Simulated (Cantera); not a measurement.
## Ignition delay

Mixture: C2H4 : O2 : N2 = 1 : 1.67 : 11.5 (molar parts), at 5.50 bar, adiabatic and at constant pressure. Ignition delay is the time to a rise of 400 K.

Detailed kinetics in Cantera: GRI-Mech 3.0 (53 species, 325 reactions). GRI-Mech 3.0 was tuned for natural gas; its chemistry of ethylene as a main component is partial and can be far from experiment.

| T0 (K) | delay (ms) |
|---|---|
| 1048 | 63.7 |
| 1098 | 17.6 |
| 1148 | 4.40 |
| 1198 | 1.08 |
| 1248 | 0.303 |
| 1298 | 0.0974 |
| 1348 | 0.0386 |
| 1398 | 0.0206 |
| 1448 | 0.0134 |
| 1498 | 0.00974 |

The apparent activation energy between 1398 and 1498 K is 130 kJ/mol.
